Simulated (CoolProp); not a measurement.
A single-stage vapour-compression cycle with the fluid: evaporating at 252.15 K (dew point), condensing at 294.15 K (bubble point), superheat 10 K, subcooling 5 K, compressor efficiency 0.8, no pressure losses. The same conditions are run with several fluids, on thermodynamics alone (safety and materials aside).

Computed with CoolProp (reference Helmholtz-energy equation of state of each fluid (CH3F (R41): Lemmon 2006; hydrogen sulfide: Lemmon 2006; R142b: Lemmon 2006; isobutane: Bücker 2006; R21: Platzer 1990; 1-butene: Lemmon 2005)). The equations of Platzer and Polt are older, rougher fits.

```tsv
fluid	cooling COP	pressure ratio	discharge temperature (K)	refrigerating effect (kJ/kg)	volumetric capacity (kJ/m³)
CH3F (R41)	3.56	3.16	[?]	310	6340
hydrogen sulfide	3.97	[?]	[?]	429	3780
R142b	4.26	4.89	321.5	191	[?]
isobutane	[?]	[?]	311.4	[?]	[?]
R21	4.27	5.86	351.5	223	288
1-butene	4.27	4.78	319.5	339	491
```

### Question
Some entries are withheld; supply them.

### Answer

- CH3F (R41), discharge temperature (K): 353.6
- hydrogen sulfide, pressure ratio: 3.46
- hydrogen sulfide, discharge temperature (K): 376.5
- R142b, volumetric capacity (kJ/m³): 552
- isobutane, cooling COP: 4.23
- isobutane, pressure ratio: 4.48
- isobutane, refrigerating effect (kJ/kg): 304
- isobutane, volumetric capacity (kJ/m³): 579
